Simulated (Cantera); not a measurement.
Input (Python, Cantera) and output of one run.

```python
import numpy as np
import cantera as ct

gas_names = """
    C CCL CCL2 CCL3 CCL4 CH CHCL CHCL3 CH2 CH2CL2 CH3 CH3CL CH4 C2 C2CL2 C2CL4 C2CL6 C2H C2HCL
    C2H2,acetylene C2H2,vinylidene C2H3,vinyl C2H4 C2H5 C2H6 C3 C3H3,propargyl C3H4,allene C3H4,propyne
    C3H4,cyclo- C3H5,allyl C3H6,propylene C3H6,cyclo- C3H7,n-propyl C3H7,i-propyl C3H8 C4 C4H2
    C4H4,1,3-cyclo- C4H6,butadiene C4H6,2-butyne C4H6,cyclo- C4H8,1-butene C4H8,cis2-buten
    C4H8,tr2-butene C4H8,isobutene C4H8,cyclo- C4H9,n-butyl C4H9,i-butyl C4H9,s-butyl C4H9,t-butyl
    C4H10,isobutane C4H10,n-butane C5 C5H6,1,3cyclo- C5H8,cyclo- C5H10,1-pentene C5H10,cyclo-
    C5H11,pentyl C5H11,t-pentyl C5H12,n-pentane C5H12,i-pentane CH3C(CH3)2CH3 C6H2 C6H5,phenyl C6H6
    C6H10,cyclo- C6H12,1-hexene C6H12,cyclo- C6H13,n-hexyl C7H7,benzyl C7H8 C7H14,1-heptene
    C7H15,n-heptyl C7H16,n-heptane C8H8,styrene C8H10,ethylbenz C8H16,1-octene C8H17,n-octyl
    C8H18,isooctane C8H18,n-octane C9H19,n-nonyl C10H8,naphthale C10H21,n-decyl C12H9,o-bipheny
    C12H10,bipheny CL CL2 H HCL H2 Si SiC SiC2 SiC4H12 SiCL SiCL2 SiCL3 SiCL4 SiH SiHCL3 SiH2 SiH2CL2
    SiH3 SiH3CL SiH4 Si2 Si2C Si3
""".split()
cond_names = """
    C(gr) C6H6(L) C7H8(L) C8H18(L),n-octa Si(cr) Si(L) SiC(b)
""".split()


def load(file, names, dense=False):
    # The tables refer to 1 bar. Condensed volumes are neglected.
    table = {s.name: s for s in ct.Species.list_from_file(file)}
    out = []
    for n in names:
        d = dict(table[n].input_data)
        d["thermo"] = dict(d["thermo"], **{"reference-pressure": 1e5})
        if dense:
            d["equation-of-state"] = {"model": "constant-volume", "density": "1e6 g/cm^3"}
        out.append(ct.Species.from_dict(d))
    return out


gas = ct.Solution(thermo="ideal-gas", species=load("nasa_gas.yaml", gas_names))
cond = {s.name: ct.Solution(thermo="fixed-stoichiometry", species=[s], name=s.name)
        for s in load("nasa_condensed.yaml", cond_names, dense=True)}
atoms = {
    'SiCl4': {'Si': 1, 'CL': 4},
    'C3H8': {'C': 3, 'H': 8},
    'H2': {'H': 2},
}
top_T = {'C(gr)': 4500, 'SiC(b)': 3050}  # K; cautious upper limits of use, not melting points


def equilibrate(T, P, feed):
    n = {}
    for name, mol in feed.items():
        for a, k in atoms[name].items():
            n[a] = n.get(a, 0.0) + k * mol
    gas.TPX = T, P, n
    mass = sum(n.values()) * gas.mean_molecular_weight
    gas.equilibrate("TP")
    valid = [c for c in cond.values() if c.min_temp <= T <= top_T.get(c.name, c.max_temp)]
    mix = ct.Mixture([(gas, mass / gas.mean_molecular_weight)] + [(c, 0.0) for c in valid])
    mix.T, mix.P = T, P
    mix.equilibrate("TP", solver="vcs", rtol=1e-11, max_steps=5000)
    return mix


results = []
feed = {'SiCl4': 1, 'C3H8': 0.19, 'H2': 1.7}  # mol
T = 1375  # K
P = 100000  # Pa
mix = equilibrate(T, P, feed)
results.append((T, P, feed, dict(zip(mix.species_names, mix.species_moles))))
x = sorted(zip(gas.X, gas.species_names), reverse=True)
print(f"T = {T:g} K  P = {P:g} Pa  gas = {mix.phase_moles(0):.4g} mol")
print("   x: " + "  ".join(f"{s} {v:.3e}" for v, s in x if v > 1e-06))
print("   condensed (mol): " + ("  ".join(f"{mix.phase(i).name} {mix.phase_moles(i):.4g}"
      for i in range(1, mix.n_phases) if mix.phase_moles(i) > 1e-12) or "none"))
```

It prints:

```
T = 1375 K  P = 100000 Pa  gas = 3.798 mol
   x: H2 4.609e-01  HCL 3.561e-01  SiCL4 1.549e-01  SiHCL3 1.279e-02  SiCL3 1.069e-02  SiCL2 3.392e-03  CH4 1.057e-03  SiH2CL2 1.564e-04  H 2.326e-06  CL 1.488e-06
   condensed (mol): C(gr) 0.2569  SiC(b) 0.3091
```

These are equilibrium values from Cantera (NASA tables, ideal gas, pure condensed phases), not measurements of a reactor. The tables' values for SiCl3 are old estimates; treat these amounts as uncertain.
